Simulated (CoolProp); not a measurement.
A single-stage vapour-compression cycle with R1123: evaporating at 205.15 K (dew point), condensing at 257.15 K (bubble point), superheat 5 K, subcooling 2 K, compressor efficiency 0.85, no pressure losses. Each further row changes one setting.

Computed with CoolProp (reference Helmholtz-energy equation of state, Akasaka 2020).

| case | cooling COP | pressure ratio | discharge temperature (K) | refrigerating effect (kJ/kg) | volumetric capacity (kJ/m³) |
|---|---|---|---|---|---|
| as stated | 2.66 | 9.34 | 300.6 | 168 | 569 |
| evaporating temperature 210.15 K | 3.09 | 7.12 | ___ | ___ | ___ |
| condensing temperature 252.15 K | ___ | 7.88 | ___ | 175 | 593 |
| subcooling 7 K | 2.77 | 9.34 | 300.6 | 175 | 593 |
| superheat 15 K | 2.64 | 9.34 | ___ | 175 | 564 |
| compressor efficiency 0.75 | 2.35 | 9.34 | 309.8 | 168 | 569 |

### Question
Complete the blanks.

### Answer

- evaporating temperature 210.15 K, discharge temperature (K): 295.1
- evaporating temperature 210.15 K, refrigerating effect (kJ/kg): 170
- evaporating temperature 210.15 K, volumetric capacity (kJ/m³): 746
- condensing temperature 252.15 K, cooling COP: 3.03
- condensing temperature 252.15 K, discharge temperature (K): 293.2
- superheat 15 K, discharge temperature (K): 311.5
